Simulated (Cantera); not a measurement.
# Reactions in the system Cr-H-N-O

Standard-state values (1 bar) from the NASA 1993 polynomials, evaluated with Cantera. Values are per mole of reaction as written; species without (g) are pure solids or liquids, kept so even where they would boil at 1 bar.

12 H₂O(g) + 2 Cr₂N = N₂(g) + 12 H₂(g) + 4 CrO₃(g)

```json
[
 {"T (K)": "1473", "ΔH° (kJ)": "2029.2", "ΔS° (J/K)": "514.6", "ΔG° (kJ)": "1271.2", "log10 K": "-45.08"},
 {"T (K)": "1523", "ΔH° (kJ)": "2027.8", "ΔS° (J/K)": "513.6", "ΔG° (kJ)": "1245.5", "log10 K": "-42.72"},
 {"T (K)": "1573", "ΔH° (kJ)": "2026.0", "ΔS° (J/K)": "512.5", "ΔG° (kJ)": "1219.8", "log10 K": "-40.51"},
 {"T (K)": "1623", "ΔH° (kJ)": "2024.0", "ΔS° (J/K)": "511.3", "ΔG° (kJ)": "1194.2", "log10 K": "-38.43"},
 {"T (K)": "1673", "ΔH° (kJ)": "2021.7", "ΔS° (J/K)": "509.9", "ΔG° (kJ)": "1168.7", "log10 K": "-36.49"},
 {"T (K)": "1723", "ΔH° (kJ)": "2019.2", "ΔS° (J/K)": "508.4", "ΔG° (kJ)": "1143.2", "log10 K": "-34.66"},
 {"T (K)": "1773", "ΔH° (kJ)": "2016.4", "ΔS° (J/K)": "506.8", "ΔG° (kJ)": "1117.9", "log10 K": "-32.93"},
 {"T (K)": "1823", "ΔH° (kJ)": "2013.3", "ΔS° (J/K)": "505.1", "ΔG° (kJ)": "1092.6", "log10 K": "-31.30"},
 {"T (K)": "1873", "ΔH° (kJ)": "2010.0", "ΔS° (J/K)": "503.3", "ΔG° (kJ)": "1067.4", "log10 K": "-29.77"}
]
```

4 N(g) + CrO₃(g) = CrN + 3 NO(g)

```csv
T (K),ΔH° (kJ),ΔS° (J/K),ΔG° (kJ),log10 K
1473,-1449.6,-222.0,-1122.7,39.81
1523,-1449.6,-222.0,-1111.6,38.12
1573,-1449.7,-222.0,-1100.5,36.54
1623,-1449.6,-222.0,-1089.4,35.06
1673,-1449.6,-221.9,-1078.3,33.67
1723,-1449.5,-221.9,-1067.2,32.35
1773,-1449.4,-221.8,-1056.1,31.11
1823,-1449.3,-221.8,-1045.0,29.94
1873,-1449.1,-221.7,-1033.9,28.83
```
